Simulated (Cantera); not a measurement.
A freely propagating, adiabatic, planar premixed flame of C2H4 : O2 : N2 = 1 : 3.37 : 12.7 (molar parts), equivalence ratio 0.89, unburnt at 400 K and 4.30 bar; mixture-averaged transport, grid criteria slope 0.08 and curve 0.16, no radiation.

Cantera simulation using GRI-Mech 3.0 (53 species, 325 reactions); the numbers are that mechanism's predictions, not measurements. GRI-Mech 3.0 was tuned for natural gas; its chemistry of ethylene as a main component is partial and can be far from experiment. Burning velocities carry a grid error of a few per cent, more on coarse grids.

x: mole fraction of selected species; z is measured from the peak of heat release.

| z (mm) | T (K) | u (m/s) | x C2H4 | x O2 | x OH | x CH2CO | x CH2 | x CO |
|---|---|---|---|---|---|---|---|---|
| -0.224 | 400 | 0.850 | 0.0586 | 0.197 | <1e-8 | <1e-8 | <1e-8 | 3.46e-6 |
| -0.149 | 401 | 0.853 | 0.0585 | 0.197 | <1e-8 | 1.95e-7 | <1e-8 | 4.20e-5 |
| -0.112 | 404 | 0.861 | 0.0584 | 0.197 | <1e-8 | 8.63e-7 | <1e-8 | 0.000148 |
| -0.0747 | 429 | 0.915 | 0.0579 | 0.195 | 5.87e-8 | 1.04e-5 | <1e-8 | 0.00104 |
| -0.0373 | 711 | 1.54 | 0.0494 | 0.172 | 2.32e-5 | 0.000367 | ___ | 0.0133 |
| -0.0187 | 1147 | 2.51 | 0.0305 | 0.134 | 0.000377 | 0.00165 | ___ | 0.0356 |
| 0 | 1588 | 3.52 | 0.00876 | 0.0908 | 0.00174 | 0.00246 | 3.15e-5 | 0.0597 |
| 0.0187 | 1827 | 4.06 | 0.000815 | 0.0628 | 0.00436 | 0.000802 | 2.92e-5 | 0.0647 |
| 0.0373 | 1924 | 4.25 | 2.97e-5 | 0.0499 | 0.00650 | 9.95e-5 | ___ | 0.0555 |
| 0.0747 | 2028 | 4.44 | 3.23e-8 | 0.0401 | 0.00795 | 8.66e-7 | ___ | 0.0392 |
| 0.149 | 2143 | 4.65 | <1e-8 | 0.0336 | 0.00804 | <1e-8 | <1e-8 | 0.0265 |
| 0.299 | 2244 | 4.84 | <1e-8 | 0.0293 | 0.00701 | <1e-8 | <1e-8 | 0.0186 |
| 0.597 | 2318 | 4.98 | <1e-8 | 0.0261 | 0.00567 | <1e-8 | <1e-8 | 0.0125 |

### Question
Complete the blanks.

### Answer

- -0.0373, x CH2: 1.77e-8
- -0.0187, x CH2: 4.04e-6
- 0.0373, x CH2: 4.22e-6
- 0.0747, x CH2: 3.04e-8
